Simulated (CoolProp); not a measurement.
CHF3 (R23) at 389.17 K and 9.1 MPa is throttled through a valve to 2.58 MPa with no heat exchange. Each further row changes one setting.

Values from CoolProp's reference Helmholtz-energy equation of state, Penoncello 2003.

```csv
case,temperature change (K),final density (kg/m³)
as stated,[?],71.2
outlet pressure 0.774 MPa,[?],[?]
outlet pressure 3.35 MPa,[?],93.7
```

Q: Complete the blanks.

A: 
- as stated, temperature change (K): -41.9
- outlet pressure 0.774 MPa, temperature change (K): -57.9
- outlet pressure 0.774 MPa, final density (kg/m³): 20.5
- outlet pressure 3.35 MPa, temperature change (K): -35.7
